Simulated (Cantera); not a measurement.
Input (Python, Cantera) and output of one run.

```python
import numpy as np
import cantera as ct

gas_names = """
    C CH CH2 CH3 CH2OH CH3O CH4 CH3OH CO CO2 COOH C2 C2H CHCO,ketyl C2H2,acetylene C2H2,vinylidene
    CH2CO,ketene C2H3,vinyl CH3CO,acetyl C2H4 C2H4O,ethylen CH3CHO,ethanal CH3COOH (HCOOH)2 C2H5 C2H6
    CH3OCH3 C2H5OH C2O C3 C3H3,propargyl C3H4,allene C3H4,propyne C3H4,cyclo- C3H5,allyl C3H6,propylene
    C3H6,cyclo- C3H6O C3H7,n-propyl C3H7,i-propyl C3H8 C3H8O,1propanol C3H8O,2propanol C3O2 C4 C4H2
    C4H4,1,3-cyclo- C4H6,butadiene C4H6,2-butyne C4H6,cyclo- C4H8,1-butene C4H8,cis2-buten
    C4H8,tr2-butene C4H8,isobutene C4H8,cyclo- (CH3COOH)2 C4H9,n-butyl C4H9,i-butyl C4H9,s-butyl
    C4H9,t-butyl C4H10,isobutane C4H10,n-butane C5 C5H6,1,3cyclo- C5H8,cyclo- C5H10,1-pentene
    C5H10,cyclo- C5H11,pentyl C5H11,t-pentyl C5H12,n-pentane C5H12,i-pentane CH3C(CH3)2CH3 C6H2
    C6H5,phenyl C6H5O,phenoxy C6H6 C6H5OH,phenol C6H10,cyclo- C6H12,1-hexene C6H12,cyclo- C6H13,n-hexyl
    C7H7,benzyl C7H8 C7H8O,cresol C7H14,1-heptene C7H15,n-heptyl C7H16,n-heptane C8H8,styrene
    C8H10,ethylbenz C8H16,1-octene C8H17,n-octyl C8H18,isooctane C8H18,n-octane C9H19,n-nonyl
    C10H8,naphthale C10H21,n-decyl C12H9,o-bipheny C12H10,bipheny H HCO HO2 H2 HCHO,formaldehy HCOOH H2O
    H2O2 O OH O2 O3 Si SiC SiC2 SiC4H12 SiH SiH2 SiH3 SiH4 SiO SiO2 Si2 Si2C Si3
""".split()
cond_names = """
    C(gr) C6H6(L) C7H8(L) C8H18(L),n-octa H2O(s) H2O(L) Si(cr) Si(L) SiC(b) SiO2(Lqz) SiO2(hqz) SiO2(L)
""".split()


def load(file, names, dense=False):
    # The tables refer to 1 bar. Condensed volumes are neglected.
    table = {s.name: s for s in ct.Species.list_from_file(file)}
    out = []
    for n in names:
        d = dict(table[n].input_data)
        d["thermo"] = dict(d["thermo"], **{"reference-pressure": 1e5})
        if dense:
            d["equation-of-state"] = {"model": "constant-volume", "density": "1e6 g/cm^3"}
        out.append(ct.Species.from_dict(d))
    return out


gas = ct.Solution(thermo="ideal-gas", species=load("nasa_gas.yaml", gas_names))
cond = {s.name: ct.Solution(thermo="fixed-stoichiometry", species=[s], name=s.name)
        for s in load("nasa_condensed.yaml", cond_names, dense=True)}
atoms = {
    'TEOS': {'Si': 1, 'C': 8, 'H': 20, 'O': 4},
    'O2': {'O': 2},
    'H2': {'H': 2},
    'CO2': {'C': 1, 'O': 2},
}
top_T = {'C(gr)': 4500, 'SiC(b)': 3050}  # K; cautious upper limits of use, not melting points


def equilibrate(T, P, feed):
    n = {}
    for name, mol in feed.items():
        for a, k in atoms[name].items():
            n[a] = n.get(a, 0.0) + k * mol
    gas.TPX = T, P, n
    mass = sum(n.values()) * gas.mean_molecular_weight
    gas.equilibrate("TP")
    valid = [c for c in cond.values() if c.min_temp <= T <= top_T.get(c.name, c.max_temp)]
    mix = ct.Mixture([(gas, mass / gas.mean_molecular_weight)] + [(c, 0.0) for c in valid])
    mix.T, mix.P = T, P
    mix.equilibrate("TP", solver="vcs", rtol=1e-11, max_steps=5000)
    return mix


results = []
P = 10  # Pa
for T in [973, 1123, 1273, 1423, 1573, 1723, 1873, 2023, 2173]:
    for m in [0.63, 0.8, 1, 1.3, 1.7, 2.1, 2.7]:
        feed = {'TEOS': 1, 'O2': m, 'H2': 8.9, 'CO2': 0.37}  # mol
        mix = equilibrate(T, P, feed)
        results.append((T, P, feed, dict(zip(mix.species_names, mix.species_moles))))

for T, P, feed, n in results:
    print(f"{T:7g} {feed['O2']:10.4g}  " + (" + ".join(c for c in cond_names if n.get(c, 0) > 1e-12) or "gas only"))
```

Output:

```
    973       0.63  C(gr) + SiO2(hqz)
    973        0.8  C(gr) + SiO2(hqz)
    973          1  C(gr) + SiO2(hqz)
    973        1.3  C(gr) + SiO2(hqz)
    973        1.7  C(gr) + SiO2(hqz)
    973        2.1  C(gr) + SiO2(hqz)
    973        2.7  C(gr) + SiO2(hqz)
   1123       0.63  C(gr) + SiO2(hqz)
   1123        0.8  C(gr) + SiO2(hqz)
   1123          1  C(gr) + SiO2(hqz)
   1123        1.3  C(gr) + SiO2(hqz)
   1123        1.7  C(gr) + SiO2(hqz)
   1123        2.1  C(gr) + SiO2(hqz)
   1123        2.7  C(gr) + SiO2(hqz)
   1273       0.63  C(gr) + SiC(b)
   1273        0.8  C(gr) + SiC(b)
   1273          1  C(gr) + SiC(b)
   1273        1.3  C(gr) + SiC(b)
   1273        1.7  SiC(b) + SiO2(hqz)
   1273        2.1  SiC(b) + SiO2(hqz)
   1273        2.7  SiC(b) + SiO2(hqz)
   1423       0.63  C(gr) + SiC(b)
   1423        0.8  C(gr) + SiC(b)
   1423          1  C(gr) + SiC(b)
   1423        1.3  C(gr) + SiC(b)
   1423        1.7  SiC(b)
   1423        2.1  SiC(b)
   1423        2.7  SiO2(hqz)
   1573       0.63  C(gr) + SiC(b)
   1573        0.8  C(gr) + SiC(b)
   1573          1  C(gr) + SiC(b)
   1573        1.3  C(gr) + SiC(b)
   1573        1.7  SiC(b)
   1573        2.1  SiC(b)
   1573        2.7  SiO2(hqz)
   1723       0.63  C(gr) + SiC(b)
   1723        0.8  C(gr) + SiC(b)
   1723          1  C(gr) + SiC(b)
   1723        1.3  C(gr) + SiC(b)
   1723        1.7  SiC(b)
   1723        2.1  SiC(b)
   1723        2.7  gas only
   1873       0.63  C(gr) + SiC(b)
   1873        0.8  C(gr) + SiC(b)
   1873          1  C(gr) + SiC(b)
   1873        1.3  C(gr) + SiC(b)
   1873        1.7  SiC(b)
   1873        2.1  SiC(b)
   1873        2.7  gas only
   2023       0.63  C(gr)
   2023        0.8  C(gr)
   2023          1  C(gr)
   2023        1.3  C(gr)
   2023        1.7  C(gr)
   2023        2.1  gas only
   2023        2.7  gas only
   2173       0.63  C(gr)
   2173        0.8  C(gr)
   2173          1  C(gr)
   2173        1.3  C(gr)
   2173        1.7  C(gr)
   2173        2.1  gas only
   2173        2.7  gas only
```

These are equilibrium values from Cantera (NASA tables, ideal gas, pure condensed phases), not measurements of a reactor. The feed counts by its element totals alone. Mutual solubility and eutectic melting of coexisting phases are not modelled. The tables hold silica as quartz up to 1696 K and as liquid above; real silica turns to tridymite and cristobalite and melts near 1996 K.
